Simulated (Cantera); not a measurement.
Input: 1 mol CHF3, 0.44 mol F2, 0.95 mol H2, at 2452 °C and 34000 Pa.

Cantera equilibrium calculation (NASA polynomials, part measured and part estimated; ideal gas, pure solids and liquids). Gases not in the tables: C2F6 and larger saturated fluorocarbons. The numbers say what is thermodynamically allowed, not how fast it happens.

| species | before | after |
|---|---|---|
| HF | 0.815 | 0.795 |
| F | 0.0939 | 0.127 |
| CF2 | 0.0800 | 0.0635 |
| CF | 0.00576 | 0.0112 |
| C2 | 3.46e-6 | 2.26e-5 |
| C3 | 3.59e-5 | 0.000228 |
| CF4 | 0.00285 | 0.000520 |
| C | 8.34e-6 | 4.31e-5 |
| H | 0.000356 | 0.00100 |
| H2 | 1.11e-5 | 3.06e-5 |
| C(graphite), mol | 0.678 | 0.720 |
Gas species are given as mole fractions.

**Question.** What was changed between the two runs?
A) temperature from 2452 °C to 2602 °C
B) F2 from 0.44 to 1.6 mol
C) F2 from 0.44 to 0.25 mol
D) temperature from 2452 °C to 1275 °C

**Answer.** A, temperature from 2452 °C to 2602 °C
